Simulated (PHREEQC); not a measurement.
Predominance of Fe at 10 °C: total Fe 0.003 mol/kgw, S(6) 0.002, in an inert sodium salt; pH is set by adding NaOH or an inert acid, and the ionic strength runs from 0.11 to 0.25 mol/kgw over the map. No CO2 enters from the air. The second axis is pe, inside the stability field of water, with full redox equilibrium. The run lets Hematite, Jarosite-Na, Mackinawite, Melanterite, Magnetite, Pyrite precipitate or redissolve, and no other solid.  Each point names the form that holds most of the Fe.

Model: ion-association model, wateq4f.dat, run in PHREEQC.

Problem. Which form predominates at each of these points? (1) pH 1, pe 5 (Eh 0.28 V); (2) pH 11, pe 7 (Eh 0.39 V); (3) pH 8, pe -6 (Eh -0.34 V); (4) pH 3, pe 1 (Eh 0.06 V); (5) pH 8, pe 5 (Eh 0.28 V).

Solution. (1) Fe+2; (2) Hematite (solid); (3) Magnetite (solid); (4) Fe+2; (5) Hematite (solid).

Phases and species missing from the database can't appear, and slow reactions may keep a real system off this map. Constants without temperature data keep their 25 °C values here. Solid Fe(OH)2 and iron metal are not in the database.
